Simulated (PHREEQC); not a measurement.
PHREEQC input (ion-association model, phreeqc.dat):

```
SOLUTION 1
  temp 20
  units mol/kgw
  pH 7 charge
  F 0.1406
  Na 0.0006
  S(6) 0.0072
END
```

Output (species under 1e-10 mol/kgw left out):

```
Initial solution 1.

-----------------------------Solution composition------------------------------

	Elements           Molality       Moles

	F                 1.406e-01   1.406e-01
	Na                6.000e-04   6.000e-04
	S(6)              7.200e-03   7.200e-03

----------------------------Description of solution----------------------------

                                       pH  =   1.762      Charge balance
                                       pe  =   4.000
    Specific Conductance (µS/cm,  20°C)  = 6357
                        Density (g/cm³)  =   0.99991
                               Volume (L)  =   1.00362
                        Activity of water  =   0.997
                 Ionic strength (mol/kgw)  =   2.378e-02
                       Mass of water (kg)  =   1.000e+00
                 Total alkalinity (eq/kg)  =  -1.544e-01
                       Temperature (°C)  =  20.00
                  Electrical balance (eq)  =   9.760e-15
 Percent error, 100*(Cat-|An|)/(Cat+|An|)  =   0.00
                               Iterations  =   9
                                  Total H  = 1.111668e+02
                                  Total O  = 5.553502e+01

----------------------------Distribution of species----------------------------

                                               Log       Log       Log    mole V
   Species          Molality    Activity  Molality  Activity     Gamma  cm³/mol

   H+              1.956e-02   1.729e-02    -1.709    -1.762    -0.054      0.00
   H2O             5.551e+01   9.972e-01     1.744    -0.001     0.000     18.05
F             1.406e-01
   HF              1.283e-01   1.290e-01    -0.892    -0.889     0.002     12.26
   F-              6.335e-03   5.438e-03    -2.198    -2.265    -0.066     -1.28
   HF2-            2.991e-03   2.581e-03    -2.524    -2.588    -0.064     21.92
   NaF             1.596e-06   1.605e-06    -5.797    -5.794     0.002      7.06
Na            6.000e-04
   Na+             5.926e-04   5.129e-04    -3.227    -3.290    -0.063     -1.58
   NaSO4-          5.844e-06   5.075e-06    -5.233    -5.295    -0.061     14.92
   NaF             1.596e-06   1.605e-06    -5.797    -5.794     0.002      7.06
S(6)          7.200e-03
   SO4-2           3.626e-03   2.039e-03    -2.441    -2.691    -0.250     14.24
   HSO4-           3.568e-03   3.080e-03    -2.448    -2.511    -0.064     40.02
   NaSO4-          5.844e-06   5.075e-06    -5.233    -5.295    -0.061     14.92

------------------------------Saturation indices-------------------------------

  Phase               SI** log IAP   log K(293 K,   1 atm)

  H2(g)           -11.56    -14.65   -3.09  H2
  H2O(g)           -1.63     -0.00    1.63  H2O
  O2(g)           -61.86    -64.72   -2.85  O2

**For a gas, SI = log10(fugacity). Fugacity = pressure * phi / 1 atm.
  For ideal gases, phi = 1.
```

No solid was allowed to form. Rows of some solids may be left out of the saturation table. The pe isn't typed and stays at its default of 4, so the indices of metals, sulfur and redox gases mean little. The printed conductance leaves out ions that have no diffusion coefficient in the database.
